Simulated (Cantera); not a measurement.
## Reactions in the system H-N-Nb-O

Standard-state values (1 bar) from the NASA 1993 polynomials, evaluated with Cantera. Values are per mole of reaction as written; species without (g) are pure solids or liquids, kept so even where they would boil at 1 bar. NbO: taken at fixed stoichiometry.

NH3(g) + 3 NbO2(g) = N(g) + 3 OH(g) + 3 NbO

```csv
T (K),ΔH° (kJ),ΔS° (J/K),ΔG° (kJ),log10 K
300,-22.2,-168.5,28.3,-4.94
473,-11.6,-140.5,54.8,-6.05
623,-3.9,-126.2,74.7,-6.27
773,3.0,-116.3,92.9,-6.28
923,9.6,-108.5,109.7,-6.21
1073,16.2,-101.9,125.5,-6.11
1223,23.1,-95.9,140.3,-5.99
1373,30.3,-90.3,154.3,-5.87
1523,37.8,-85.1,167.4,-5.74
1673,45.8,-80.1,179.8,-5.61
```
